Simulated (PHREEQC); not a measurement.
**Silver or lead bath**

Solution (75 °C): 0.0003 mol/kgw PbCl2, 3.2e-05 mol/kgw HNO3 and 0.00064 mol/kgw Cu(NO3)2. Closed to the air; pH follows from the charge balance.

The numbers come from PHREEQC with the ion-association model, wateq4f.dat.

Task: Give the saturation index SI = log(IAP/K) of Tenorite (CuO), Cu(OH)2 (Cu(OH)2), Litharge (PbO), Cu2(OH)3NO3 (Cu2(OH)3NO3), Atacamite (Cu2(OH)3Cl), before anything precipitates. Which could form?

Result: Tenorite -0.34; Cu(OH)2 -1.36; Litharge -5.67; Cu2(OH)3NO3 -3.46; Atacamite -1.78. All of them are undersaturated. (pH 4.49.)

Constants without temperature data keep their 25 °C values here.
